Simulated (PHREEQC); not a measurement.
# Brine (model solution)

A solution holds 2.4 mol/kgw KCl, 0.0077 mol/kgw H3BO3 and 0.71 mol/kgw KBr, at 25 °C. Closed to the air; pH follows from the charge balance.

Computed with PHREEQC (Pitzer model, pitzer.dat).

Task: Give the saturation index SI = log(IAP/K) of Boric_acid,s (B(OH)3), Sylvite (KCl), before anything precipitates. Which could form?

Result: Boric_acid,s -2.27; Sylvite -0.51. All of them are undersaturated. (pH 5.51.)

In brines, pH and single-ion activities rest on the MacInnes convention.
